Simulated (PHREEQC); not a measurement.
A solution holds 0.0495 mol Na2S, 0.0011 mol NaCl and 0.00089 mol NaAsO2 per kg of water, at 20 °C. Closed to the air; pH follows from the charge balance.

Model: ion-association model, wateq4f.dat, run in PHREEQC.

Precipitation was switched off in this run.

Q: Estimate the pH, ionic strength.

A: pH 12.53; ionic strength 0.120 mol/kgw.

Q: In which forms is As present?

A: H2AsO3- 91 %, AsS(OH)(HS)- 7.7 %, HAsO3-2 1.1 % of the As.

Complexes and solids missing from the database can't appear. With this much S-2 the pH rests on the database's HS-/S-2 constant; if that pK is higher, the solution is more alkaline. The database's pK near 12.9 for HS-/S-2 is now thought far too low, so its S-2 is overstated. The polysulfide entries of wateq4f.dat were taken out for this run.
